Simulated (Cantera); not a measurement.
A Cantera script and what it prints.

```python
import numpy as np
import cantera as ct

gas_names = """
    C CCL CCL2 CCL3 CCL4 CH CHCL CHCL3 CH2 CH2CL2 CH3 CH3CL CH4 C2 C2CL2 C2CL4 C2CL6 C2H C2HCL
    C2H2,acetylene C2H2,vinylidene C2H3,vinyl C2H4 C2H5 C2H6 C3 C3H3,propargyl C3H4,allene C3H4,propyne
    C3H4,cyclo- C3H5,allyl C3H6,propylene C3H6,cyclo- C3H7,n-propyl C3H7,i-propyl C3H8 C4 C4H2
    C4H4,1,3-cyclo- C4H6,butadiene C4H6,2-butyne C4H6,cyclo- C4H8,1-butene C4H8,cis2-buten
    C4H8,tr2-butene C4H8,isobutene C4H8,cyclo- C4H9,n-butyl C4H9,i-butyl C4H9,s-butyl C4H9,t-butyl
    C4H10,isobutane C4H10,n-butane C5 C5H6,1,3cyclo- C5H8,cyclo- C5H10,1-pentene C5H10,cyclo-
    C5H11,pentyl C5H11,t-pentyl C5H12,n-pentane C5H12,i-pentane CH3C(CH3)2CH3 C6H2 C6H5,phenyl C6H6
    C6H10,cyclo- C6H12,1-hexene C6H12,cyclo- C6H13,n-hexyl C7H7,benzyl C7H8 C7H14,1-heptene
    C7H15,n-heptyl C7H16,n-heptane C8H8,styrene C8H10,ethylbenz C8H16,1-octene C8H17,n-octyl
    C8H18,isooctane C8H18,n-octane C9H19,n-nonyl C10H8,naphthale C10H21,n-decyl C12H9,o-bipheny
    C12H10,bipheny CL CL2 H HCL H2 Si SiC SiC2 SiC4H12 SiCL SiCL2 SiCL3 SiCL4 SiH SiHCL3 SiH2 SiH2CL2
    SiH3 SiH3CL SiH4 Si2 Si2C Si3
""".split()
cond_names = """
    C(gr) C6H6(L) C7H8(L) C8H18(L),n-octa Si(cr) Si(L) SiC(b)
""".split()


def load(file, names, dense=False):
    # The tables refer to 1 bar. Condensed volumes are neglected.
    table = {s.name: s for s in ct.Species.list_from_file(file)}
    out = []
    for n in names:
        d = dict(table[n].input_data)
        d["thermo"] = dict(d["thermo"], **{"reference-pressure": 1e5})
        if dense:
            d["equation-of-state"] = {"model": "constant-volume", "density": "1e6 g/cm^3"}
        out.append(ct.Species.from_dict(d))
    return out


gas = ct.Solution(thermo="ideal-gas", species=load("nasa_gas.yaml", gas_names))
cond = {s.name: ct.Solution(thermo="fixed-stoichiometry", species=[s], name=s.name)
        for s in load("nasa_condensed.yaml", cond_names, dense=True)}
atoms = {
    '(CH3)2SiCl2': {'C': 2, 'H': 6, 'Si': 1, 'CL': 2},
    'HCl': {'H': 1, 'CL': 1},
    'H2': {'H': 2},
    'CH4': {'C': 1, 'H': 4},
}
top_T = {'C(gr)': 4500, 'SiC(b)': 3050}  # K; cautious upper limits of use, not melting points


def equilibrate(T, P, feed):
    n = {}
    for name, mol in feed.items():
        for a, k in atoms[name].items():
            n[a] = n.get(a, 0.0) + k * mol
    gas.TPX = T, P, n
    mass = sum(n.values()) * gas.mean_molecular_weight
    gas.equilibrate("TP")
    valid = [c for c in cond.values() if c.min_temp <= T <= top_T.get(c.name, c.max_temp)]
    mix = ct.Mixture([(gas, mass / gas.mean_molecular_weight)] + [(c, 0.0) for c in valid])
    mix.T, mix.P = T, P
    mix.equilibrate("TP", solver="vcs", rtol=1e-11, max_steps=5000)
    return mix


results = []
feed = {'(CH3)2SiCl2': 1, 'HCl': 0.084, 'H2': 590, 'CH4': 0.015}  # mol
T = 1775  # K
P = 10000  # Pa
mix = equilibrate(T, P, feed)
results.append((T, P, feed, dict(zip(mix.species_names, mix.species_moles))))
x = sorted(zip(gas.X, gas.species_names), reverse=True)
print(f"T = {T:g} K  P = {P:g} Pa  gas = {mix.phase_moles(0):.4g} mol")
print("   x: " + "  ".join(f"{s} {v:.3e}" for v, s in x if v > 0.0001))
print("   condensed (mol): " + ("  ".join(f"{mix.phase(i).name} {mix.phase_moles(i):.4g}"
      for i in range(1, mix.n_phases) if mix.phase_moles(i) > 1e-12) or "none"))
```

Result:

```
T = 1775 K  P = 10000 Pa  gas = 594.3 mol
   x: H2 9.954e-01  HCL 3.502e-03  H 9.131e-04  C2H2,acetylene 1.417e-04
   condensed (mol): C(gr) 0.7971  SiC(b) 0.9987
```

These are equilibrium values from Cantera (NASA tables, ideal gas, pure condensed phases), not measurements of a reactor. The feed counts by its element totals alone.
